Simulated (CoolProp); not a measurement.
A single-stage vapour-compression cycle with the fluid: evaporating at 313.15 K (dew point), condensing at 383.15 K (bubble point), superheat 8 K, subcooling 0 K, compressor efficiency 0.7, no pressure losses. The same conditions are run with several fluids, on thermodynamics alone (safety and materials aside).

Model: reference Helmholtz-energy equation of state of each fluid (n-heptane: Span 2003; R1224YDZ: Akasaka 2023; diethyl ether: Thol 2014; acetone: Lemmon 2006; dimethyl ether: Wu 2011; R1336mzz(Z): McLinden 2020), in CoolProp.

```
fluid           cooling COP  pressure ratio  discharge temperature (K)  refrigerating effect (kJ/kg)  volumetric capacity (kJ/m³)
--------------  -----------  --------------  -------------------------  ----------------------------  ---------------------------
n-heptane              2.13            11.4                      383.1                           198                         92.6
R1224YDZ               1.81             [?]                      387.9                          73.7                         1080
diethyl ether           [?]            6.65                        [?]                           189                          678
acetone                2.50            8.45                      427.0                           [?]                          [?]
dimethyl ether         1.73            4.44                      414.2                           185                          [?]
R1336mzz(Z)            1.83            6.93                      383.1                           [?]                          [?]
```

Problem. What belongs in the gaps?

Solution. 
- R1224YDZ, pressure ratio: 5.86
- diethyl ether, cooling COP: 2.04
- diethyl ether, discharge temperature (K): 385.0
- acetone, refrigerating effect (kJ/kg): 369
- acetone, volumetric capacity (kJ/m³): 470
- dimethyl ether, volumetric capacity (kJ/m³): 3300
- R1336mzz(Z), refrigerating effect (kJ/kg): 75.1
- R1336mzz(Z), volumetric capacity (kJ/m³): 626

The compression ends wet for: n-heptane; R1336mzz(Z).
